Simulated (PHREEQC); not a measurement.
0.039 g of hydrous ferric oxide (600 m²/g; 0.2 weak and 0.005 strong sites per Fe, Dzombak-Morel constants, diffuse double layer) in 1 kg of water with 0.01 mol/kgw of an inert sodium salt and 0.00049 mmol/kgw NaH2PO4 and 0.00025 mmol/kgw CdCl2, at 25 °C; the pH is set by adding NaOH or the inert anion's acid. O2 is buffered at 0.21 atm. No CO2 enters from the air. No solid was allowed to form.

The series has 17 steps of pH, from 3 to 11.

Equilibrium calculation in PHREEQC: ion-association model, wateq4f.dat.

Near which pH is half of the P sorbed, and on which side is more sorbed?

Near pH 8.7, with more sorbed at lower pH.

Near which pH is half of the Cd sorbed, and on which side is more sorbed?

Near pH 6.7, with more sorbed at higher pH.

H3PO4, which wateq4f.dat lacks, is added to it with the constant of phreeqc.dat. The database has no phosphate complexes of Cd. The oxide is taken as insoluble; below pH 4 it would dissolve.
